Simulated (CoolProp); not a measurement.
The fluid at 332.94 K and 0.638 MPa flows at 6.4 m/s in a round tube of 6 mm bore and 0.25 µm roughness, fully developed (64/Re and Nu = 3.66 if laminar; Colebrook and Gnielinski if turbulent). The same conditions are run with several fluids, on thermodynamics alone (safety and materials aside).

Computed with CoolProp (reference Helmholtz-energy equation of state of each fluid (R11: Jacobsen 1992; n-dodecane: Lemmon 2004; n-pentane: Thol 2019; methanol: de Reuck 1993; o-xylene: Zhou 2012)).

```json
[
 {"fluid": "R11", "Reynolds number": "170000", "Darcy friction factor": "0.0164", "pressure drop (Pa/m)": "78100", "heat-transfer coefficient (W/(m² K))": "9240", "mass flow (kg/h)": "906"},
 {"fluid": "n-dodecane", "Reynolds number": "___", "Darcy friction factor": "0.0229", "pressure drop (Pa/m)": "56300", "heat-transfer coefficient (W/(m² K))": "6770", "mass flow (kg/h)": "469"},
 {"fluid": "n-pentane", "Reynolds number": "176000", "Darcy friction factor": "0.0164", "pressure drop (Pa/m)": "32700", "heat-transfer coefficient (W/(m² K))": "11400", "mass flow (kg/h)": "381"},
 {"fluid": "methanol", "Reynolds number": "83700", "Darcy friction factor": "___", "pressure drop (Pa/m)": "48600", "heat-transfer coefficient (W/(m² K))": "14400", "mass flow (kg/h)": "491"},
 {"fluid": "o-xylene", "Reynolds number": "64600", "Darcy friction factor": "0.0199", "pressure drop (Pa/m)": "57600", "heat-transfer coefficient (W/(m² K))": "___", "mass flow (kg/h)": "552"}
]
```

Problem. Some entries are withheld; supply them.

Solution. 
- n-dodecane, Reynolds number: 34200
- methanol, Darcy friction factor: 0.0189
- o-xylene, heat-transfer coefficient (W/(m² K)): 8760

Transport values come from each fluid's own correlations; those of R11, n-pentane are estimates that may be off by 10 % or more.
